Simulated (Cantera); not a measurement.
An adiabatic, constant-pressure homogeneous reactor starts with 7.75 % C2H4, 19.4 % O2, 72.9 % N2, equivalence ratio 1.2, at 1225 K and 1.01 bar.

Cantera simulation using GRI-Mech 3.0 (53 species, 325 reactions); the numbers are that mechanism's predictions, not measurements. GRI-Mech 3.0 was tuned for natural gas; its chemistry of ethylene as a main component is partial and can be far from experiment.

**Question.** Predict: time of steepest temperature rise; temperature at 3.00 s; equilibrium temperature; x(O2) at 3.00 s; x(CO2) at 3.00 s; x(HCO) at 3.00 s.

**Answer.** 
```json
{
  "time_of_steepest_temperature_rise": "0.283 ms",
  "temperature at 3.00 s": "2761 K",
  "equilibrium_temperature": "2761 K",
  "x(O2) at 3.00 s": "0.00926 (gas-phase equilibrium 0.00926)",
  "x(CO2) at 3.00 s": "0.0621 (gas-phase equilibrium 0.0621)",
  "x(HCO) at 3.00 s": "8.76e-8 (gas-phase equilibrium 8.76e-8)"
}
```
